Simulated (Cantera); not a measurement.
Cantera with NASA thermochemical tables; ideal gases at 1 bar, condensed phases pure. Values are per mole of reaction as written; species without (g) are pure solids or liquids, kept so even where they would boil at 1 bar. ZrN: taken at fixed stoichiometry.

Q: Between 2548 and 2648 K, where is each reaction favourable under standard conditions?
- 4 ZrN + 5 O2(g) = 2 N2O(g) + 4 ZrO2
- 2 NO(g) + ZrO2(g) = Zr + 2 NO2(g)
- ZrN + O(g) = Zr + NO(g)

A: 
- 4 ZrN + 5 O2(g) = 2 N2O(g) + 4 ZrO2: ΔG° is -1461 kJ at 2548 K and -1412 kJ at 2648 K; it stays negative (K > 1). ΔH° is -2728 kJ and ΔS° -497 J/K at 2648 K.
- 2 NO(g) + ZrO2(g) = Zr + 2 NO2(g): ΔG° is 594 kJ at 2548 K and 608 kJ at 2648 K; it stays positive (K < 1). ΔH° is 232 kJ and ΔS° -142 J/K at 2648 K.
- ZrN + O(g) = Zr + NO(g): ΔG° is 105 kJ at 2548 K and 100 kJ at 2648 K; it stays positive (K < 1). ΔH° is 210 kJ and ΔS° 41 J/K at 2648 K.
